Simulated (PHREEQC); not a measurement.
Part of a PHREEQC output (ion-association model, phreeqc.dat) (species under 1e-09 mol/kgw left out):

```
Initial solution 1.

-----------------------------Solution composition------------------------------

	Elements           Molality       Moles

	Cu(2)             1.100e-02   1.100e-02
	Na                2.800e-01   2.800e-01
	S(6)              1.598e-01   1.598e-01

----------------------------Description of solution----------------------------

                                       pH  =   2.420      Charge balance
                                       pe  =   4.000
    Specific Conductance (µS/cm,  25°C)  = 21246
                        Density (g/cm³)  =   1.01672
                               Volume (L)  =   1.00569
                        Activity of water  =   0.993
                 Ionic strength (mol/kgw)  =   3.767e-01
                       Mass of water (kg)  =   1.000e+00
                 Total alkalinity (eq/kg)  =  -1.760e-02
                       Temperature (°C)  =  25.00
                  Electrical balance (eq)  =  -1.376e-11
 Percent error, 100*(Cat-|An|)/(Cat+|An|)  =  -0.00
                               Iterations  =   9
                                  Total H  = 1.110300e+02
                                  Total O  = 5.614542e+01

----------------------------Distribution of species----------------------------

                                               Log       Log       Log    mole V
   Species          Molality    Activity  Molality  Activity     Gamma  cm³/mol

   H+              4.912e-03   3.802e-03    -2.309    -2.420    -0.111      0.00
   H2O             5.551e+01   9.929e-01     1.744    -0.003     0.000     18.07
Cu(2)         1.100e-02
   CuSO4           6.161e-03   6.719e-03    -2.210    -2.173     0.038     13.09
   Cu+2            4.839e-03   1.312e-03    -2.315    -2.882    -0.567    -25.55
   CuOH+           5.108e-09   3.427e-09    -8.292    -8.465    -0.173     (0)
Na            2.800e-01
   Na+             2.482e-01   1.794e-01    -0.605    -0.746    -0.141     -0.74
   NaSO4-          3.184e-02   2.255e-02    -1.497    -1.647    -0.150     19.17
S(6)          1.598e-01
   SO4-2           1.091e-01   2.508e-02    -0.962    -1.601    -0.639     16.71
   NaSO4-          3.184e-02   2.255e-02    -1.497    -1.647    -0.150     19.17
   HSO4-           1.269e-02   9.270e-03    -1.897    -2.033    -0.136     40.79
   CuSO4           6.161e-03   6.719e-03    -2.210    -2.173     0.038     13.09

------------------------------Saturation indices-------------------------------

  Phase               SI** log IAP   log K(298 K,   1 atm)

  H2(g)           -12.89    -15.99   -3.10  H2
  H2O(g)           -1.51     -0.00    1.50  H2O
  O2(g)           -57.51    -60.41   -2.89  O2

**For a gas, SI = log10(fugacity). Fugacity = pressure * phi / 1 atm.
  For ideal gases, phi = 1.
```

Problem. What share of the Cu does its main species hold, and what mean charge does dissolved Cu carry?

Solution. CuSO4 holds 56 % of the Cu; over all its species the charge per Cu is 0.88.

This is a speciation only: nothing precipitates in the calculation. Species that the database lacks are ignored. Rows of some solids may be left out of the saturation table. The pe isn't typed and stays at its default of 4, so the indices of metals, sulfur and redox gases mean little.
